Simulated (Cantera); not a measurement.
A perfectly stirred reactor is fed with C2H6 : O2 : N2 = 1 : 6.25 : 56.2 (molar parts), at 9.38 atm; it is adiabatic with a 700 K inlet, and is followed from long to short residence time, starting on the burning branch (τ in s: 0.075, 0.036, 0.017, 0.0084, 0.0041, 0.002, 0.00094, 0.00045, 0.00022, 0.00011, 5.1e-05, 2.5e-05).

Detailed kinetics in Cantera: GRI-Mech 3.0 (53 species, 325 reactions).

Task: Predict: blow-out, bracketed by the residence times tried; x(C2H6) at τ = 75.0 ms; x(O2) at τ = 75.0 ms; x(C2H4) at τ = 75.0 ms; x(CH2O) at τ = 75.0 ms; x(HCO) at τ = 75.0 ms; x(C2H6) at τ = 0.940 ms; x(O2) at τ = 0.940 ms.

Result: 
- blow-out, bracketed by the residence times tried = burning at 8.40 ms, out at 4.10 ms
- x(C2H6) at τ = 75.0 ms = 1.37e-5
- x(O2) at τ = 75.0 ms = 0.0437
- x(C2H4) at τ = 75.0 ms = 4.45e-5
- x(CH2O) at τ = 75.0 ms = 3.21e-6
- x(HCO) at τ = 75.0 ms = 2.50e-9
- x(C2H6) at τ = 0.940 ms = 0.0158
- x(O2) at τ = 0.940 ms = 0.0985
